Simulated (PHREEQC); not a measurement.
# Acid mine or pickling water: speciation

Synthetic water in mmol/kgw, 25 °C, pH 2.83, pe 9.2:

```csv
constituent,mmol/kgw
Na,26.7
K,1.31
Ca,20.7
Mg,2.52
Cl,27.2
S(6),24.7
Br,0.0219
Al,1.13
Zn,0.0187
```

Valence states are taken as typed.

Equilibrium calculation in PHREEQC: ion-association model, phreeqc.dat.

### Question
Give the saturation index SI = log(IAP/K) of Sylvite (KCl), Halite (NaCl), Gibbsite (Al(OH)3), Gypsum (CaSO4:2H2O), before anything precipitates. Which could form?

### Answer
Sylvite -5.59; Halite -4.94; Gibbsite -4.08; Gypsum +0.11. Supersaturated: Gypsum. (pH 2.83.)
